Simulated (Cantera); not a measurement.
## Premixed flame

A freely propagating, adiabatic, planar premixed flame of 7.56 % C2H4, 17.5 % O2, 75.0 % N2, equivalence ratio 1.3, unburnt at 675 K and 10.0 bar; mixture-averaged transport, grid criteria slope 0.08 and curve 0.16, no radiation.

Cantera simulation using GRI-Mech 3.0 (53 species, 325 reactions); the numbers are that mechanism's predictions, not measurements. GRI-Mech 3.0 was tuned for natural gas; its chemistry of ethylene as a main component is partial and can be far from experiment. Burning velocities carry a grid error of a few per cent, more on coarse grids.

```json
[
 {"z (mm)": "-0.0892", "T (K)": "675", "u (m/s)": "1.86", "x C2H4": "0.0755", "x O2": "0.174", "x CH3": "<1e-8", "x CO2": "1.30e-7", "x C2H6": "<1e-8", "x N2O": "<1e-8"},
 {"z (mm)": "-0.0595", "T (K)": "676", "u (m/s)": "1.87", "x C2H4": "0.0754", "x O2": "0.174", "x CH3": "2.34e-8", "x CO2": "1.49e-6", "x C2H6": "7.53e-8", "x N2O": "<1e-8"},
 {"z (mm)": "-0.0446", "T (K)": "679", "u (m/s)": "1.88", "x C2H4": "0.0752", "x O2": "0.174", "x CH3": "1.01e-7", "x CO2": "7.65e-6", "x C2H6": "4.08e-7", "x N2O": "<1e-8"},
 {"z (mm)": "-0.0297", "T (K)": "701", "u (m/s)": "1.95", "x C2H4": "0.0743", "x O2": "0.171", "x CH3": "6.79e-7", "x CO2": "7.47e-5", "x C2H6": "4.40e-6", "x N2O": "<1e-8"},
 {"z (mm)": "-0.0149", "T (K)": "939", "u (m/s)": "2.66", "x C2H4": "0.0640", "x O2": "0.149", "x CH3": "4.93e-5", "x CO2": "0.00162", "x C2H6": "0.000112", "x N2O": "1.08e-8"},
 {"z (mm)": "-0.00744", "T (K)": "1321", "u (m/s)": "3.81", "x C2H4": "0.0424", "x O2": "0.112", "x CH3": "0.000508", "x CO2": "0.00598", "x C2H6": "0.000271", "x N2O": "4.31e-8"},
 {"z (mm)": "0", "T (K)": "1736", "u (m/s)": "5.10", "x C2H4": "0.0160", "x O2": "0.0690", "x CH3": "0.00113", "x CO2": "0.0140", "x C2H6": "0.000123", "x N2O": "1.15e-7"},
 {"z (mm)": "0.00744", "T (K)": "2020", "u (m/s)": "5.99", "x C2H4": "0.00292", "x O2": "0.0376", "x CH3": "0.000976", "x CO2": "0.0238", "x C2H6": "1.44e-5", "x N2O": "1.85e-7"},
 {"z (mm)": "0.0149", "T (K)": "2169", "u (m/s)": "6.45", "x C2H4": "0.000257", "x O2": "0.0197", "x CH3": "0.000417", "x CO2": "0.0339", "x C2H6": "7.71e-7", "x N2O": "2.27e-7"},
 {"z (mm)": "0.0297", "T (K)": "2268", "u (m/s)": "6.70", "x C2H4": "6.07e-7", "x O2": "0.00669", "x CH3": "2.20e-5", "x CO2": "0.0495", "x C2H6": "<1e-8", "x N2O": "2.46e-7"},
 {"z (mm)": "0.0595", "T (K)": "2335", "u (m/s)": "6.86", "x C2H4": "<1e-8", "x O2": "0.00245", "x CH3": "6.13e-8", "x CO2": "0.0606", "x C2H6": "<1e-8", "x N2O": "1.96e-7"},
 {"z (mm)": "0.119", "T (K)": "2389", "u (m/s)": "6.99", "x C2H4": "<1e-8", "x O2": "0.00110", "x CH3": "<1e-8", "x CO2": "0.0639", "x C2H6": "<1e-8", "x N2O": "1.44e-7"},
 {"z (mm)": "0.238", "T (K)": "2426", "u (m/s)": "7.08", "x C2H4": "<1e-8", "x O2": "0.000434", "x CH3": "<1e-8", "x CO2": "0.0648", "x C2H6": "<1e-8", "x N2O": "1.01e-7"}
]
```
x: mole fraction of selected species; z is measured from the peak of heat release.

The laminar burning velocity is 186 cm/s. The thermal thickness is 0.0297 mm. The peak x(CH3) comes out as 0.00118. The peak x(C2H6) is 0.000271. The grid points is 149.
